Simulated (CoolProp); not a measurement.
The fluid at 469.74 K and 0.865 MPa expands adiabatically to 0.0872 MPa with isentropic efficiency 0.85. The same conditions are run with several fluids, on thermodynamics alone (safety and materials aside).

Computed with CoolProp (reference Helmholtz-energy equation of state of each fluid (R407C: Lemmon 2003; R1123: Akasaka 2020; c-C4F8 (RC318): Platzer 1990; chloromethane (R40): Thol 2014; propyne: Polt 1992)). The equations of Platzer and Polt are older, rougher fits. Blends and air are pseudo-pure fits.

```
fluid                work (kJ/kg)  final temperature (K)  final density (kg/m³)
-------------------  ------------  ---------------------  ---------------------
R407C                        78.2                  389.8                   2.33
R1123                        82.1                  387.0                   2.23
c-C4F8 (RC318)               35.3                  430.3                   4.91
chloromethane (R40)           122                  335.7                   1.59
propyne                       165                  377.2                   1.12
```
